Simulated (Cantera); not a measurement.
A closed system holds: 1 mol Ti(NMe2)4, 1.6 mol CH4, a varied amount of N2, at 1100 K and 0.810 bar.

Cantera equilibrium calculation (NASA polynomials, part measured and part estimated; ideal gas, pure solids and liquids). Candidate condensed phases: C, C6H6, C7H8, C8H18, Ti, TiC, TiN; 93 gas species. The feed counts by its element totals alone. TiN: taken at fixed stoichiometry. Kinetics and transport are ignored.

log p: log10 of the partial pressure in bar; n: condensed amount in mol.

```json
[
 {"n(N2) (mol)": "25", "log p N2": "-0.29", "log p H2": "-0.54", "log p CH4": "-2.52", "log p NH3": "-4.45", "n C(graphite)": "9.44", "n TiN(s)": "1.00"},
 {"n(N2) (mol)": "47", "log p N2": "-0.21", "log p H2": "-0.72", "log p CH4": "-2.88", "log p NH3": "-4.68", "n C(graphite)": "9.50", "n TiN(s)": "1.00"},
 {"n(N2) (mol)": "68", "log p N2": "-0.18", "log p H2": "___", "log p CH4": "___", "log p NH3": "___", "n C(graphite)": "9.52", "n TiN(s)": "1.00"},
 {"n(N2) (mol)": "90", "log p N2": "-0.16", "log p H2": "-0.94", "log p CH4": "-3.33", "log p NH3": "-4.99", "n C(graphite)": "9.54", "n TiN(s)": "1.00"},
 {"n(N2) (mol)": "110", "log p N2": "-0.15", "log p H2": "-1.02", "log p CH4": "-3.48", "log p NH3": "-5.09", "n C(graphite)": "9.55", "n TiN(s)": "1.00"},
 {"n(N2) (mol)": "130", "log p N2": "-0.14", "log p H2": "-1.08", "log p CH4": "___", "log p NH3": "___", "n C(graphite)": "9.55", "n TiN(s)": "1.00"},
 {"n(N2) (mol)": "150", "log p N2": "-0.13", "log p H2": "-1.13", "log p CH4": "-3.71", "log p NH3": "-5.27", "n C(graphite)": "9.56", "n TiN(s)": "1.00"},
 {"n(N2) (mol)": "180", "log p N2": "-0.13", "log p H2": "-1.21", "log p CH4": "-3.86", "log p NH3": "-5.37", "n C(graphite)": "9.56", "n TiN(s)": "1.00"},
 {"n(N2) (mol)": "200", "log p N2": "-0.12", "log p H2": "-1.25", "log p CH4": "-3.94", "log p NH3": "-5.43", "n C(graphite)": "9.57", "n TiN(s)": "1.00"},
 {"n(N2) (mol)": "220", "log p N2": "-0.12", "log p H2": "-1.29", "log p CH4": "-4.02", "log p NH3": "-5.49", "n C(graphite)": "9.57", "n TiN(s)": "1.00"},
 {"n(N2) (mol)": "240", "log p N2": "-0.12", "log p H2": "-1.32", "log p CH4": "-4.09", "log p NH3": "-5.54", "n C(graphite)": "9.57", "n TiN(s)": "1.00"},
 {"n(N2) (mol)": "260", "log p N2": "-0.12", "log p H2": "-1.35", "log p CH4": "-4.15", "log p NH3": "-5.59", "n C(graphite)": "9.57", "n TiN(s)": "1.00"},
 {"n(N2) (mol)": "280", "log p N2": "-0.11", "log p H2": "-1.38", "log p CH4": "-4.21", "log p NH3": "-5.63", "n C(graphite)": "9.58", "n TiN(s)": "1.00"}
]
```

**Question.** Complete the blanks.

**Answer.** 
- 68, log p H2: -0.84
- 68, log p CH4: -3.13
- 68, log p NH3: -4.85
- 130, log p CH4: -3.60
- 130, log p NH3: -5.19
